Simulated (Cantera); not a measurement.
**Reactions in the system H-N-O-Zr**

Standard-state values (1 bar) from the NASA 1993 polynomials, evaluated with Cantera. Values are per mole of reaction as written; species without (g) are pure solids or liquids, kept so even where they would boil at 1 bar. ZrN: taken at fixed stoichiometry.

4 NH3(g) + 5 ZrO2(g) + NO2(g) ⇌ 12 OH(g) + 5 ZrN

| T (K) | ΔH° (kJ) | ΔS° (J/K) | ΔG° (kJ) | log10 K |
|---|---|---|---|---|
| 300 | 226.7 | 20.4 | 220.6 | -38.41 |
| 1173 | 311.2 | 165.9 | 116.6 | -5.19 |
| 1223 | 314.8 | 168.9 | 108.2 | -4.62 |
| 1273 | 318.3 | 171.8 | 99.7 | -4.09 |
| 1323 | 321.9 | 174.5 | 91.0 | -3.59 |
| 1373 | 325.5 | 177.2 | 82.2 | -3.13 |
| 1423 | 329.1 | 179.8 | 73.3 | -2.69 |
| 1473 | 332.8 | 182.3 | 64.2 | -2.28 |
| 1523 | 336.4 | 184.8 | 55.1 | -1.89 |
